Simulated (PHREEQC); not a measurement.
A solution holds 0.085 mol/kgw TMAH, 0.00015 mol/kgw H4SiO4 and 0.00076 mol/kgw (CH3)4NCl, at 20 °C. Closed to the air; pH follows from the charge balance.

All values are PHREEQC results (ion-association model, wateq4f.dat), not measurements.

Give the saturation index SI = log(IAP/K) of SiO2(a) (SiO2), Chalcedony (SiO2), Quartz (SiO2), before anything precipitates. Which could form?

SiO2(a) -4.53; Chalcedony -3.68; Quartz -3.23. All of them are undersaturated. (pH 12.99.)

(CH3)4N+ isn't in the database: it is added as a free cation with an ion size of 4 Å.

A positive SI says that a solid can form, not how fast.
